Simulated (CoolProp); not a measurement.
The fluid at 293.15 K and 0.194 MPa flows at 14 m/s in a round tube of 1 mm bore and 15 µm roughness, fully developed (64/Re and Nu = 3.66 if laminar; Colebrook and Gnielinski if turbulent). The same conditions are run with several fluids, on thermodynamics alone (safety and materials aside).

Values from CoolProp's reference Helmholtz-energy equation of state of each fluid (R1234yf: Lemmon 2022; oxygen: Schmidt 1985; CF4 (R14): Platzer 1990; C3F8 (R218): Lemmon 2006; normal hydrogen: Leachman 2009). The equations of Platzer and Polt are older, rougher fits.

Problem. Rank R1234yf, oxygen, CF4 (R14), C3F8 (R218), normal hydrogen by Reynolds number, highest first.

Solution. C3F8 (R218) (18200), R1234yf (10900), CF4 (R14) (5800), oxygen (1760), normal hydrogen (255)

```tsv
fluid	Darcy friction factor	pressure drop (Pa/m)	heat-transfer coefficient (W/(m² K))	mass flow (kg/h)
R1234yf	0.0476	44400	741	0.377
oxygen	0.0364	9090	95.1	0.101
CF4 (R14)	0.0506	35000	433	0.279
C3F8 (R218)	0.0461	70800	1100	0.620
normal hydrogen	0.251	3940	672	0.00634
```

Transport values come from each fluid's own correlations; those of R1234yf, CF4 (R14), C3F8 (R218) are estimates that may be off by 10 % or more.
